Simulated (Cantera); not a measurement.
Feed: 1 mol CHF3, 0.2 mol HCl, 1.4 mol H2, at 2552 °C and 2200 Pa.

These are equilibrium values from Cantera (NASA tables, ideal gas, pure condensed phases), not measurements of a reactor. Candidate condensed phases: C, C6H6, C7H8, C8H18; 118 gas species. The numbers say what is thermodynamically allowed, not how fast it happens.

Base state: HF 0.747, H 0.137, H2 0.0514, Cl 0.0326, HCl 0.0178, F 0.00876, C3 0.00195, C2H2 (acetylene) 0.00186 (mole fractions); condensed: C(graphite).

Problem. What changes in the equilibrium state with this change: HCl from 0.2 to 0.016 mol?

Solution. 
```tsv
species	before	after
HF	0.747	0.802
H	0.137	0.131
H2	0.0514	0.0474
Cl	0.0326	0.00284
HCl	0.0178	0.00149
C2HCl	1.18e-5	9.86e-7
CF2	2.55e-5	3.18e-5
CF	0.000688	0.000769
C(graphite), mol	0.950	0.954
```
